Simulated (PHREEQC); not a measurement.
PHREEQC input (ion-association model, phreeqc.dat):

```
SOLUTION 1
  temp 20
  units mol/kgw
  pH 7 charge
  S(6) 0.0103
  Ca 0.0071
  Na 0.1364
  Cl 0.13
END
```

Output (species under 1e-10 mol/kgw left out):

```
Initial solution 1.

-----------------------------Solution composition------------------------------

	Elements           Molality       Moles

	Ca                7.100e-03   7.100e-03
	Cl                1.300e-01   1.300e-01
	Na                1.364e-01   1.364e-01
	S(6)              1.030e-02   1.030e-02

----------------------------Description of solution----------------------------

                                       pH  =   7.096      Charge balance
                                       pe  =   4.000
    Specific Conductance (µS/cm,  20°C)  = 13077
                        Density (g/cm³)  =   1.00495
                               Volume (L)  =   1.00405
                        Activity of water  =   0.995
                 Ionic strength (mol/kgw)  =   1.612e-01
                       Mass of water (kg)  =   1.000e+00
                 Total alkalinity (eq/kg)  =  -2.164e-17
                       Temperature (°C)  =  20.00
                  Electrical balance (eq)  =   1.225e-12
 Percent error, 100*(Cat-|An|)/(Cat+|An|)  =   0.00
                               Iterations  =   4
                                  Total H  = 1.110124e+02
                                  Total O  = 5.554742e+01

----------------------------Distribution of species----------------------------

                                               Log       Log       Log    mole V
   Species          Molality    Activity  Molality  Activity     Gamma  cm³/mol

   OH-             1.171e-07   8.498e-08    -6.932    -7.071    -0.139     -3.82
   H+              9.930e-08   8.017e-08    -7.003    -7.096    -0.093      0.00
   H2O             5.551e+01   9.952e-01     1.744    -0.002     0.000     18.05
Ca            7.100e-03
   Ca+2            6.222e-03   2.141e-03    -2.206    -2.669    -0.463    -17.39
   CaSO4           8.778e-04   9.110e-04    -3.057    -3.040     0.016      7.30
   CaOH+           5.820e-09   4.411e-09    -8.235    -8.355    -0.120     (0)
   CaHSO4+         5.914e-10   4.482e-10    -9.228    -9.349    -0.120     (0)
Cl            1.300e-01
   Cl-             1.300e-01   9.533e-02    -0.886    -1.021    -0.135     18.24
Na            1.364e-01
   Na+             1.348e-01   1.025e-01    -0.870    -0.989    -0.119     -1.26
   NaSO4-          1.625e-03   1.236e-03    -2.789    -2.908    -0.119     17.19
S(6)          1.030e-02
   SO4-2           7.797e-03   2.486e-03    -2.108    -2.604    -0.496     15.13
   NaSO4-          1.625e-03   1.236e-03    -2.789    -2.908    -0.119     17.19
   CaSO4           8.778e-04   9.110e-04    -3.057    -3.040     0.016      7.30
   HSO4-           2.298e-08   1.741e-08    -7.639    -7.759    -0.120     40.23
   CaHSO4+         5.914e-10   4.482e-10    -9.228    -9.349    -0.120     (0)

------------------------------Saturation indices-------------------------------

  Phase               SI** log IAP   log K(293 K,   1 atm)

  Gypsum           -0.70     -5.28   -4.58  CaSO4:2H2O
  H2(g)           -22.23    -25.32   -3.09  H2
  H2O(g)           -1.64     -0.00    1.63  H2O
  Halite           -3.58     -2.01    1.57  NaCl
  O2(g)           -40.53    -43.39   -2.85  O2

**For a gas, SI = log10(fugacity). Fugacity = pressure * phi / 1 atm.
  For ideal gases, phi = 1.
```

Precipitation was switched off in this run. Species that the database lacks are ignored. Rows of some solids may be left out of the saturation table. The pe isn't typed and stays at its default of 4, so the indices of metals, sulfur and redox gases mean little.
